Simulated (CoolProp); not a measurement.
A single-stage vapour-compression cycle with the fluid: evaporating at 314.15 K (dew point), condensing at 372.15 K (bubble point), superheat 8 K, subcooling 8 K, compressor efficiency 0.75, no pressure losses. The same conditions are run with several fluids, on thermodynamics alone (safety and materials aside).

Computed with CoolProp (reference Helmholtz-energy equation of state of each fluid (cis-2-butene: Lemmon 2005; R1224YDZ: Akasaka 2023; R141b: Lemmon 2006; cyclopentane: Gedanitz 2015; diethyl ether: Thol 2014; R236FA: Pan 2012)).

```csv
fluid,cooling COP,pressure ratio,discharge temperature (K),refrigerating effect (kJ/kg),volumetric capacity (kJ/m³)
cis-2-butene,3.23,4.00,386.6,264,2100
R1224YDZ,3.07,4.51,375.8,101,1520
R141b,3.43,4.82,388.1,164,1030
cyclopentane,3.50,5.31,387.3,304,627
diethyl ether,3.25,5.03,373.5,242,893
R236FA,2.70,4.21,375.7,75.1,2170
```
